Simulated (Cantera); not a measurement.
Source: NASA polynomial tables (part measured, part estimated), evaluated in Cantera. Values are per mole of reaction as written; species without (g) are pure solids or liquids, kept so even where they would boil at 1 bar.

2 LiOH → 2 Li + H2O2(g)

```json
[
 {"T (K)": "875", "ΔH° (kJ)": "?", "ΔS° (J/K)": "?", "ΔG° (kJ)": "?", "log10 K": "?"},
 {"T (K)": "975", "ΔH° (kJ)": "775.9", "ΔS° (J/K)": "132.2", "ΔG° (kJ)": "647.0", "log10 K": "-34.66"},
 {"T (K)": "1075", "ΔH° (kJ)": "770.6", "ΔS° (J/K)": "127.0", "ΔG° (kJ)": "634.1", "log10 K": "-30.81"},
 {"T (K)": "1175", "ΔH° (kJ)": "765.4", "ΔS° (J/K)": "122.3", "ΔG° (kJ)": "621.6", "log10 K": "-27.63"},
 {"T (K)": "1275", "ΔH° (kJ)": "?", "ΔS° (J/K)": "?", "ΔG° (kJ)": "?", "log10 K": "?"},
 {"T (K)": "1375", "ΔH° (kJ)": "755.4", "ΔS° (J/K)": "114.5", "ΔG° (kJ)": "598.0", "log10 K": "-22.72"},
 {"T (K)": "1475", "ΔH° (kJ)": "?", "ΔS° (J/K)": "?", "ΔG° (kJ)": "?", "log10 K": "?"},
 {"T (K)": "1575", "ΔH° (kJ)": "746.1", "ΔS° (J/K)": "108.2", "ΔG° (kJ)": "575.7", "log10 K": "-19.09"},
 {"T (K)": "1675", "ΔH° (kJ)": "?", "ΔS° (J/K)": "?", "ΔG° (kJ)": "?", "log10 K": "?"}
]
```

### Question
Some entries are withheld; supply them.

### Answer

- 875, ΔH° (kJ): 781.5
- 875, ΔS° (J/K): 138.2
- 875, ΔG° (kJ): 660.6
- 875, log10 K: -39.43
- 1275, ΔH° (kJ): 760.3
- 1275, ΔS° (J/K): 118.2
- 1275, ΔG° (kJ): 609.6
- 1275, log10 K: -24.97
- 1475, ΔH° (kJ): 750.7
- 1475, ΔS° (J/K): 111.2
- 1475, ΔG° (kJ): 586.7
- 1475, log10 K: -20.78
- 1675, ΔH° (kJ): 741.7
- 1675, ΔS° (J/K): 105.5
- 1675, ΔG° (kJ): 565.1
- 1675, log10 K: -17.62
